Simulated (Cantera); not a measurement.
Mixture: 9.51 % CH₄, 19.0 % O₂, 71.5 % N₂, at 15800 Torr, adiabatic and at constant volume. Ignition delay is the time to a rise of 400 K.

Model: GRI-Mech 3.0 (53 species, 325 reactions), integrated in Cantera. The pressure lies above the range GRI-Mech 3.0 was tuned for (to about 10 atm).

Task: At T0 = 1300 K, what is the delay, and which 7 reactions control it most (d ln τ / d ln k, from doubling and halving each rate constant)?

Result: The delay is 0.630 ms.
| reaction | d ln τ / d ln k | faster rate |
|---|---|---|
| 2 CH3 (+M) <=> C2H6 (+M) | 0.54 | lengthens it |
| CH3 + HO2 <=> CH3O + OH | -0.41 | shortens it |
| CH3 + O2 <=> CH3O + O | -0.35 | shortens it |
| CH2O + O2 <=> HCO + HO2 | -0.31 | shortens it |
| CH3 + O2 <=> CH2O + OH | -0.27 | shortens it |
| CH4 + H <=> CH3 + H2 | 0.22 | lengthens it |
| 2 HO2 <=> H2O2 + O2 | 0.14 | lengthens it |
